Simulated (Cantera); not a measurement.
Cantera with NASA thermochemical tables; ideal gases at 1 bar, condensed phases pure. Values are per mole of reaction as written; species without (g) are pure solids or liquids, kept so even where they would boil at 1 bar.

2 F(g) + Sr → SrF₂

| T (K) | ΔH° (kJ) | ΔS° (J/K) | ΔG° (kJ) | log10 K |
|---|---|---|---|---|
| 300 | … | … | … | … |
| 375 | … | … | … | … |
| 525 | -1375.8 | -289.4 | -1223.8 | 121.76 |
| 675 | … | … | … | … |
| 825 | -1374.9 | -287.8 | -1137.4 | 72.01 |
| 975 | -1373.6 | -286.4 | -1094.4 | 58.63 |

Problem. Complete the blanks.

Solution. 
- 300, ΔH° (kJ): -1376.2
- 300, ΔS° (J/K): -290.1
- 300, ΔG° (kJ): -1289.1
- 300, log10 K: 224.45
- 375, ΔH° (kJ): -1376.2
- 375, ΔS° (J/K): -290.3
- 375, ΔG° (kJ): -1267.3
- 375, log10 K: 176.53
- 675, ΔH° (kJ): -1375.0
- 675, ΔS° (J/K): -288.1
- 675, ΔG° (kJ): -1180.5
- 675, log10 K: 91.35
